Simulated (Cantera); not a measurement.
Cantera run, input and output.

```python
import numpy as np
import cantera as ct

gas = ct.Solution("gri30.yaml")
gas.TPX = 1573, 500000, {'C2H4': 1, 'O2': 5.45, 'N2': 60}
reactor = ct.IdealGasConstPressureReactor(gas, energy="on", clone=False)
net = ct.ReactorNet([reactor])
net.rtol, net.atol = 1e-08, 1e-16
show = ['C2H4', 'O2', 'HO2', 'H2', 'O', 'C2H6', 'HCN']
times = np.geomspace(2e-06, 1, 11)

steps = ct.SolutionArray(gas, extra=["t"])
rows = []
print(f"{'t/s':>10s}{'T/K':>9s}{'P/Pa':>11s}" + "".join(f"{s:>11s}" for s in show))
for t in times:
    while net.time < t:
        t_next = net.step()
        steps.append(gas.state, t=t_next)
    rows.append([np.interp(t, steps.t, y) for y in (steps.T, steps.P, *steps(*show).X.T)])
    print(f"{t:10.3e}{rows[-1][0]:9.1f}{rows[-1][1]:11.4g}" + "".join(f"{x:11.3e}" for x in rows[-1][2:]))
rate = np.gradient(steps.T, steps.t)
print("integrator steps:", len(steps.t))
if steps.T.max() > steps.T[0] + 200:
    print(f"time of steepest temperature rise: {steps.t[rate.argmax()]:.4e} s")
gas.TPX = 1573, 500000, {'C2H4': 1, 'O2': 5.45, 'N2': 60}
gas.equilibrate("HP")
print(f"equilibrium (HP): T = {gas.T:.1f} K  " + "  ".join(f"{s} {gas[s].X[0]:.3e}" for s in show))
```

Result:

```
       t/s      T/K       P/Pa       C2H4         O2        HO2         H2          O       C2H6        HCN
 2.000e-06   1573.0      5e+05  1.505e-02  8.202e-02  4.717e-08  2.031e-06  1.423e-08  7.607e-14  5.337e-17
 7.429e-06   1573.1      5e+05  1.493e-02  8.189e-02  3.601e-05  3.538e-05  8.973e-06  6.462e-08  4.493e-13
 2.759e-05   1921.4      5e+05  5.198e-19  4.149e-02  1.678e-05  1.371e-03  5.024e-03  4.751e-24  1.383e-09
 1.025e-04   2068.7      5e+05  8.087e-26  3.724e-02  4.367e-06  4.194e-04  1.256e-03 -1.067e-27  8.144e-13
 3.807e-04   2104.0      5e+05  1.100e-32  3.673e-02  1.193e-06  7.847e-05  2.249e-04  2.080e-35  9.239e-14
 1.414e-03   2108.1      5e+05  8.321e-34  3.669e-02  9.440e-07  4.377e-05  1.271e-04  2.574e-41  2.737e-14
 5.253e-03   2108.0      5e+05  7.884e-34  3.667e-02  9.423e-07  4.361e-05  1.266e-04  3.912e-41  2.701e-14
 1.951e-02   2107.6      5e+05  7.752e-34  3.659e-02  9.394e-07  4.355e-05  1.261e-04  3.852e-41  2.657e-14
 7.248e-02   2106.3      5e+05  7.326e-34  3.631e-02  9.295e-07  4.332e-05  1.245e-04  3.655e-41  2.519e-14
 2.692e-01   2102.7      5e+05  6.351e-34  3.555e-02  9.031e-07  4.274e-05  1.201e-04  3.200e-41  2.230e-14
 1.000e+00   2098.6      5e+05  5.471e-34  3.468e-02  8.736e-07  4.209e-05  1.153e-04  2.782e-41  1.995e-14
integrator steps: 1572
time of steepest temperature rise: 1.3729e-05 s
equilibrium (HP): T = 2098.1 K  C2H4 6.970e-34  O2 3.458e-02  HO2 8.700e-07  H2 4.201e-05  O 1.147e-04  C2H6 4.991e-41  HCN 1.971e-14
```

Cantera simulation using GRI-Mech 3.0 (53 species, 325 reactions); the numbers are that mechanism's predictions, not measurements. GRI-Mech 3.0 was tuned for natural gas; its chemistry of ethylene as a main component is partial and can be far from experiment.
